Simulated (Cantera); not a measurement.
A closed system holds: 1 mol Cu, 4.2 mol NH₃, 0.82 mol CO, at 1 atm.

These are equilibrium values from Cantera (NASA tables, ideal gas, pure condensed phases), not measurements of a reactor. Candidate condensed phases: C, C₆H₆, C₇H₈, C₈H₁₈, Cu, CuO, Cu(OH)₂, Cu₂O, H₂O; 139 gas species. The numbers say what is thermodynamically allowed, not how fast it happens.

x: gas mole fraction; n: condensed amount in mol.

```csv
T (°C),x H₂,x N₂,x CO,x CH₄,x H₂O,n Cu(s),n Cu(l)
827,0.669,0.232,0.0802,0.00940,0.00841,1.00,0
902,0.676,0.230,0.0849,0.00443,0.00404,1.00,0
977,0.680,0.229,0.0869,[?],[?],1.00,0
1052,0.681,0.228,0.0878,0.00119,0.00115,1.000,0
1127,0.682,0.228,0.0883,[?],[?],0,1.000
1202,0.683,0.228,0.0885,0.000380,0.000456,0,1.000
1277,0.683,0.228,0.0886,0.000214,0.000333,0,1.000
1352,0.683,0.228,0.0887,0.000118,0.000271,0,0.999
1427,0.683,0.228,0.0887,6.38e-5,0.000240,0,0.999
```

**Question.** Fill in the missing entries.

**Answer.** 
- 977, x CH₄: 0.00223
- 977, x H₂O: 0.00208
- 1127, x CH₄: 0.000668
- 1127, x H₂O: 0.000693
